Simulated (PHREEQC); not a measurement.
Solution (5 °C): 1.1 mol/kgw Na2CO3, 0.073 mol/kgw KCl and 0.6 mol/kgw NaCl. Closed to the air; pH follows from the charge balance.

All values are PHREEQC results (Pitzer model, pitzer.dat), not measurements.

### Question
Give the saturation index SI = log(IAP/K) of Halite (NaCl), Sylvite (KCl), before anything precipitates. Which could form?

### Answer
Halite -1.84; Sylvite -2.48. All of them are undersaturated. (pH 12.12.)

In brines, pH and single-ion activities rest on the MacInnes convention. At this temperature some constants are extrapolated from 25 °C, and those without enthalpy data are left unchanged.
